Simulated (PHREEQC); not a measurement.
PHREEQC input (ion-association model, wateq4f.dat):

```
SOLUTION 1
  temp 94
  units mol/kgw
  pH 7 charge
  F 0.19
  Cl 0.00037
END
```

Output:

```
Initial solution 1.

-----------------------------Solution composition------------------------------

	Elements           Molality       Moles

	Cl                3.700e-04   3.700e-04
	F                 1.900e-01   1.900e-01

----------------------------Description of solution----------------------------

                                       pH  =   2.146      Charge balance
                                       pe  =   4.000
                        Activity of water  =   0.997
                 Ionic strength (mol/kgw)  =   7.862e-03
                       Mass of water (kg)  =   1.000e+00
                 Total alkalinity (eq/kg)  =  -1.904e-01
                       Temperature (°C)  =  94.00
                  Electrical balance (eq)  =  -5.386e-16
 Percent error, 100*(Cat-|An|)/(Cat+|An|)  =  -0.00
                               Iterations  =  10
                                  Total H  = 1.112028e+02
                                  Total O  = 5.550622e+01

----------------------------Distribution of species----------------------------

                                               Log       Log       Log    mole V
   Species          Molality    Activity  Molality  Activity     Gamma  cm³/mol

   H+              7.862e-03   7.150e-03    -2.104    -2.146    -0.041      0.00
   OH-             6.749e-11   6.051e-11   -10.171   -10.218    -0.047     (0)
   H2O             5.551e+01   9.968e-01     1.744    -0.001     0.000     18.72
Cl            3.700e-04
   Cl-             3.700e-04   3.318e-04    -3.432    -3.479    -0.047     (0)
F             1.900e-01
   HF              1.700e-01   1.703e-01    -0.770    -0.769     0.001     (0)
   H2F2            4.716e-03   4.724e-03    -2.326    -2.326     0.001     (0)
   F-              4.428e-03   3.971e-03    -2.354    -2.401    -0.047     (0)
   HF2-            3.063e-03   2.747e-03    -2.514    -2.561    -0.047     (0)
H(0)          4.136e-16
   H2              2.068e-16   2.072e-16   -15.684   -15.684     0.001     (0)
O(0)          0.000e+00
   O2              0.000e+00   0.000e+00   -42.933   -42.932     0.001     (0)

------------------------------Saturation indices-------------------------------

  Phase               SI** log IAP   log K(367 K,   1 atm)

  H2(g)           -12.29    -15.68   -3.39  H2
  H2O(g)           -0.06     -0.00    0.06  H2O
  O2(g)           -39.82    -42.93   -3.11  O2

**For a gas, SI = log10(fugacity). Fugacity = pressure * phi / 1 atm.
  For ideal gases, phi = 1.
```

No solid was allowed to form. Species that the database lacks are ignored. Away from 25 °C the constants follow the database's enthalpies or fits; those with neither stay at their 25 °C values. Rows of some solids may be left out of the saturation table. The pe isn't typed and stays at its default of 4, so the indices of metals, sulfur and redox gases mean little. Solids whose constants lack an enthalpy keep their 25 °C log K in the table.
